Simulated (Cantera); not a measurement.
# Reactions in the system Cs-H-N-O

Cantera with NASA thermochemical tables; ideal gases at 1 bar, condensed phases pure. Values are per mole of reaction as written; species without (g) are pure solids or liquids, kept so even where they would boil at 1 bar.

3 NH₃(g) + 9 Cs + 5 O₃(g) ⇌ 3 NO₂(g) + 9 CsOH

```csv
T (K),ΔH° (kJ),ΔS° (J/K),ΔG° (kJ),log10 K
625,-4066.7,-645.7,-3663.2,306.14
675,-4056.1,-629.3,-3631.3,281.00
725,-4045.7,-614.4,-3600.2,259.38
775,-4035.4,-600.8,-3569.8,240.60
825,-4025.4,-588.2,-3540.1,224.14
875,-4015.6,-576.7,-3511.0,209.59
925,-4006.1,-566.1,-3482.4,196.65
975,-3996.9,-556.4,-3454.4,185.06
```
